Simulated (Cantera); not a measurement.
What does this Cantera script print?

```python
import numpy as np
import cantera as ct

gas_names = [...]  # 109 gases of nasa_gas.yaml made of C, Cl, H, Si
cond_names = """
    C(gr) C6H6(L) C7H8(L) C8H18(L),n-octa Si(cr) Si(L) SiC(b)
""".split()


# ... load() reads the species with a 1 bar reference pressure and builds the phases ...
atoms = {
    '(CH3)2SiCl2': {'C': 2, 'H': 6, 'Si': 1, 'CL': 2},
    'CH4': {'C': 1, 'H': 4},
    'H2': {'H': 2},
}
top_T = {'C(gr)': 4500, 'SiC(b)': 3050}  # K; cautious upper limits of use, not melting points


# ... equilibrate(T, P, feed) seeds the gas with the atoms and calls Mixture.equilibrate('TP', solver="vcs", rtol=1e-11, max_steps=5000) ...
results = []
P = 1333.22  # Pa
for T in [1975, 2025, 2075, 2125, 2175, 2225, 2275, 2325, 2375, 2425, 2475, 2525, 2575]:
    for m in [84, 120, 150, 180, 220, 250, 280, 320, 350, 380, 420, 450, 480]:
        feed = {'(CH3)2SiCl2': 1, 'CH4': 0.018, 'H2': m}  # mol
        mix = equilibrate(T, P, feed)
        results.append((T, P, feed, dict(zip(mix.species_names, mix.species_moles))))

for T, P, feed, n in results:
    print(f"{T:7g} {feed['H2']:10.4g}  " + (" + ".join(c for c in cond_names if n.get(c, 0) > 1e-12) or "gas only"))
```

It prints:

```
   1975         84  C(gr) + SiC(b)
   1975        120  C(gr) + SiC(b)
   1975        150  C(gr) + SiC(b)
   1975        180  C(gr) + SiC(b)
   1975        220  C(gr) + SiC(b)
   1975        250  C(gr) + SiC(b)
   1975        280  C(gr) + SiC(b)
   1975        320  C(gr) + SiC(b)
   1975        350  C(gr) + SiC(b)
   1975        380  C(gr) + SiC(b)
   1975        420  C(gr) + SiC(b)
   1975        450  C(gr) + SiC(b)
   1975        480  C(gr) + SiC(b)
   2025         84  C(gr) + SiC(b)
   2025        120  C(gr) + SiC(b)
   2025        150  C(gr) + SiC(b)
   2025        180  C(gr) + SiC(b)
   2025        220  C(gr) + SiC(b)
   2025        250  C(gr) + SiC(b)
   2025        280  C(gr) + SiC(b)
   2025        320  C(gr) + SiC(b)
   2025        350  C(gr) + SiC(b)
   2025        380  C(gr) + SiC(b)
   2025        420  C(gr) + SiC(b)
   2025        450  C(gr) + SiC(b)
   2025        480  C(gr) + SiC(b)
   2075         84  C(gr) + SiC(b)
   2075        120  C(gr) + SiC(b)
   2075        150  C(gr) + SiC(b)
   2075        180  C(gr) + SiC(b)
   2075        220  C(gr) + SiC(b)
   2075        250  C(gr) + SiC(b)
   2075        280  C(gr) + SiC(b)
   2075        320  C(gr) + SiC(b)
   2075        350  C(gr) + SiC(b)
   2075        380  C(gr) + SiC(b)
   2075        420  C(gr) + SiC(b)
   2075        450  C(gr) + SiC(b)
   2075        480  C(gr) + SiC(b)
   2125         84  C(gr) + SiC(b)
   2125        120  C(gr) + SiC(b)
   2125        150  C(gr) + SiC(b)
   2125        180  C(gr) + SiC(b)
   2125        220  C(gr) + SiC(b)
   2125        250  C(gr) + SiC(b)
   2125        280  C(gr) + SiC(b)
   2125        320  C(gr) + SiC(b)
   2125        350  C(gr) + SiC(b)
   2125        380  C(gr) + SiC(b)
   2125        420  C(gr) + SiC(b)
   2125        450  C(gr) + SiC(b)
   2125        480  SiC(b)
   2175         84  C(gr) + SiC(b)
   2175        120  C(gr) + SiC(b)
   2175        150  C(gr) + SiC(b)
   2175        180  C(gr) + SiC(b)
   2175        220  C(gr) + SiC(b)
   2175        250  C(gr) + SiC(b)
   2175        280  C(gr) + SiC(b)
   2175        320  C(gr) + SiC(b)
   2175        350  C(gr) + SiC(b)
   2175        380  C(gr)
   2175        420  gas only
   2175        450  gas only
   2175        480  gas only
   2225         84  C(gr) + SiC(b)
   2225        120  C(gr) + SiC(b)
   2225        150  C(gr) + SiC(b)
   2225        180  C(gr)
   2225        220  C(gr)
   2225        250  C(gr)
   2225        280  C(gr)
   2225        320  gas only
   2225        350  gas only
   2225        380  gas only
   2225        420  gas only
   2225        450  gas only
   2225        480  gas only
   2275         84  C(gr) + SiC(b)
   2275        120  C(gr)
   2275        150  C(gr)
   2275        180  C(gr)
   2275        220  C(gr)
   2275        250  gas only
   2275        280  gas only
   2275        320  gas only
   2275        350  gas only
   2275        380  gas only
   2275        420  gas only
   2275        450  gas only
   2275        480  gas only
   2325         84  C(gr)
   2325        120  C(gr)
   2325        150  C(gr)
   2325        180  C(gr)
   2325        220  gas only
   2325        250  gas only
   2325        280  gas only
   2325        320  gas only
   2325        350  gas only
   2325        380  gas only
   2325        420  gas only
   2325        450  gas only
   2325        480  gas only
   2375         84  C(gr)
   2375        120  C(gr)
   2375        150  gas only
   2375        180  gas only
   2375        220  gas only
   2375        250  gas only
   2375        280  gas only
   2375        320  gas only
   2375        350  gas only
   2375        380  gas only
   2375        420  gas only
   2375        450  gas only
   2375        480  gas only
   2425         84  C(gr)
   2425        120  gas only
   2425        150  gas only
   2425        180  gas only
   2425        220  gas only
   2425        250  gas only
   2425        280  gas only
   2425        320  gas only
   2425        350  gas only
   2425        380  gas only
   2425        420  gas only
   2425        450  gas only
   2425        480  gas only
   2475         84  C(gr)
   2475        120  gas only
   2475        150  gas only
   2475        180  gas only
   2475        220  gas only
   2475        250  gas only
   2475        280  gas only
   2475        320  gas only
   2475        350  gas only
   2475        380  gas only
   2475        420  gas only
   2475        450  gas only
   2475        480  gas only
   2525         84  gas only
   2525        120  gas only
   2525        150  gas only
   2525        180  gas only
   2525        220  gas only
   2525        250  gas only
   2525        280  gas only
   2525        320  gas only
   2525        350  gas only
   2525        380  gas only
   2525        420  gas only
   2525        450  gas only
   2525        480  gas only
   2575         84  gas only
   2575        120  gas only
   2575        150  gas only
   2575        180  gas only
   2575        220  gas only
   2575        250  gas only
   2575        280  gas only
   2575        320  gas only
   2575        350  gas only
   2575        380  gas only
   2575        420  gas only
   2575        450  gas only
   2575        480  gas only
```

Equilibrium computed with Cantera from the NASA thermochemical tables; the gas is ideal and each condensed phase is pure. The feed counts by its element totals alone. The tables' values for SiCl3 are old estimates.
